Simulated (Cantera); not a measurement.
Standard-state values (1 bar) from the NASA 1993 polynomials, evaluated with Cantera. Values are per mole of reaction as written; species without (g) are pure solids or liquids, kept so even where they would boil at 1 bar.

Question: Between 573 and 973 K, where is each reaction favourable under standard conditions?
- 2 Pb + S2(g) ⇌ 2 PbS(g)
- 2 Pb + S2(g) ⇌ 2 PbS
- 4 Na + S2(g) ⇌ 2 Na2S

Answer: 
- 2 Pb + S2(g) ⇌ 2 PbS(g): ΔG° is 54 kJ at 573 K and 9 kJ at 973 K; it stays positive (K < 1). ΔH° is 112 kJ and ΔS° 106 J/K at 973 K.
- 2 Pb + S2(g) ⇌ 2 PbS: ΔG° is -226 kJ at 573 K and -154 kJ at 973 K; it stays negative (K > 1). ΔH° is -327 kJ and ΔS° -178 J/K at 973 K.
- 4 Na + S2(g) ⇌ 2 Na2S: ΔG° is -718 kJ at 573 K and -617 kJ at 973 K; it stays negative (K > 1). ΔH° is -857 kJ and ΔS° -247 J/K at 973 K.
